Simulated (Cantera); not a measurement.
Predominance diagram of V at 1425 K against the partial pressures of O₂ and N₂ (log10, bar). Source: NASA polynomial tables (part measured, part estimated), evaluated in Cantera. Candidates: V(s), VN(s), VO(s), V₂O₃(s), V₂O₄(s), V₂O₅(l). Only these pure phases compete in this equilibrium. VN, VO: taken at fixed stoichiometry. Not in the tables: V₃O₅ to V₆O₁₃, V₂N.

Which phase is stable at these pairs, and which metal-bearing vapour leads over it? (-26.1, -6); (0, -6); (-24.5, -2.2); (0, -7.5); (-13.1, -8.2); (-19.6, -6.8); (-21.2, -4.5)


```tsv
log p(O₂)	log p(N₂)	phase	chief vapour	log p (bar)
-26.1	-6	VN(s)	V	-11.5
0	-6	V₂O₅(l)	VO₂	-8.3
-24.5	-2.2	VN(s)	V	-13.4
0	-7.5	V₂O₅(l)	VO₂	-8.3
-13.1	-8.2	V₂O₃(s)	VO₂	-9.3
-19.6	-6.8	VO(s)	VO	-11.3
-21.2	-4.5	VN(s)	VO	-11.8
```
